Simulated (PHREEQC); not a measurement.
PHREEQC input (ion-association model, phreeqc.dat):

```
SOLUTION 1
  temp 25
  units mol/kgw
  pH 7 charge
  P 0.081
  Na 0.126
  Cl 0.045
END
```

Output:

```
Initial solution 1.

-----------------------------Solution composition------------------------------

	Elements           Molality       Moles

	Cl                4.500e-02   4.500e-02
	Na                1.260e-01   1.260e-01
	P                 8.100e-02   8.100e-02

----------------------------Description of solution----------------------------

                                       pH  =   4.463      Charge balance
                                       pe  =   4.000
    Specific Conductance (µS/cm,  25°C)  = 10093
                        Density (g/cm³)  =   1.00593
                               Volume (L)  =   1.00638
                        Activity of water  =   0.996
                 Ionic strength (mol/kgw)  =   1.263e-01
                       Mass of water (kg)  =   1.000e+00
                 Total alkalinity (eq/kg)  =  -2.347e-10
                       Temperature (°C)  =  25.00
                  Electrical balance (eq)  =   4.332e-10
 Percent error, 100*(Cat-|An|)/(Cat+|An|)  =   0.00
                               Iterations  =   9
                                  Total H  = 1.111744e+02
                                  Total O  = 5.583022e+01

----------------------------Distribution of species----------------------------

                                               Log       Log       Log    mole V
   Species          Molality    Activity  Molality  Activity     Gamma  cm³/mol

   H+              4.226e-05   3.447e-05    -4.374    -4.463    -0.088      0.00
   OH-             3.932e-10   2.923e-10    -9.405    -9.534    -0.129     -3.67
   H2O             5.551e+01   9.957e-01     1.744    -0.002     0.000     18.07
Cl            4.500e-02
   Cl-             4.500e-02   3.373e-02    -1.347    -1.472    -0.125     18.37
H(0)          1.634e-20
   H2              8.172e-21   8.414e-21   -20.088   -20.075     0.013     28.61
Na            1.260e-01
   Na+             1.260e-01   9.724e-02    -0.900    -1.012    -0.112     -1.04
   NaHPO4-         2.744e-05   2.124e-05    -4.562    -4.673    -0.111     42.58
   NaOH            2.761e-21   2.843e-21   -20.559   -20.546     0.013     (0)
O(0)          0.000e+00
   O2              0.000e+00   0.000e+00   -52.246   -52.234     0.013     30.40
P             8.100e-02
   H2PO4-          8.034e-02   6.220e-02    -1.095    -1.206    -0.111     33.66
   HPO4-2          3.215e-04   1.120e-04    -3.493    -3.951    -0.458      7.93
   H3PO4           3.066e-04   3.157e-04    -3.513    -3.501     0.013     47.41
   NaHPO4-         2.744e-05   2.124e-05    -4.562    -4.673    -0.111     42.58
   PO4-3           1.896e-11   1.465e-12   -10.722   -11.834    -1.112    -20.62

------------------------------Saturation indices-------------------------------

  Phase               SI** log IAP   log K(298 K,   1 atm)

  H2(g)           -16.97    -20.08   -3.10  H2
  H2O(g)           -1.50     -0.00    1.50  H2O
  Halite           -4.05     -2.48    1.57  NaCl
  O2(g)           -49.34    -52.23   -2.89  O2

**For a gas, SI = log10(fugacity). Fugacity = pressure * phi / 1 atm.
  For ideal gases, phi = 1.
```

No solid was allowed to form. Rows of some solids may be left out of the saturation table. The pe isn't typed and stays at its default of 4, so the indices of metals, sulfur and redox gases mean little.
